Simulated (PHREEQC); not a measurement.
0.5 mol of Rhodochrosite (MnCO3) is brought to equilibrium with 1 kg of water holding 0.012 mol Na2SO4, at 25 °C under several pressures of CO2. The system is closed to oxygen. Solids allowed: Rhodochrosite, Pyrochroite, Mirabilite, Nahcolite, Natron. Others were left out.

Base run: PHREEQC, ion-association model, wateq4f.dat. Each further column changes one thing. The table gives dissolved Mn (mol/kgw).

```tsv
log pCO2 (atm)	base	temperature from 25 to 20 °C
-5	3.22e-5	3.35e-5
-4	6.43e-5	6.82e-5
-3.5	9.35e-5	9.93e-5
-2.5	0.000201	0.000213
-1.5	0.000435	0.000463
-1	0.000643	0.000685
0	0.00142	0.00152
```
